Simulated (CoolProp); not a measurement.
A single-stage vapour-compression cycle with CHF3 (R23): evaporating at 266.15 K (dew point), condensing at 289.15 K (bubble point), superheat 10 K, subcooling 2 K, compressor efficiency 0.6, no pressure losses. Each further row changes one setting.

Model: reference Helmholtz-energy equation of state, Penoncello 2003, in CoolProp.

```
case                              cooling COP  pressure ratio  discharge temperature (K)  refrigerating effect (kJ/kg)  volumetric capacity (kJ/m³)
--------------------------------  -----------  --------------  -------------------------  ----------------------------  ---------------------------
as stated                                4.91            1.84                      320.6                           126                        10500
evaporating temperature 271.15 K         6.51            1.60                      315.3                           126                        12300
condensing temperature 284.15 K    (withheld)            1.62                 (withheld)                           136                        11400
subcooling 7 K                           5.34            1.84                      320.6                           137                        11500
superheat 20 K                           4.88            1.84                      332.5                           137                        10500
compressor efficiency 0.5                4.09            1.84                 (withheld)                           126                        10500
```

**Question.** Some entries are withheld; supply them.

**Answer.** 
- condensing temperature 284.15 K, cooling COP: 6.72
- condensing temperature 284.15 K, discharge temperature (K): 311.2
- compressor efficiency 0.5, discharge temperature (K): 325.0
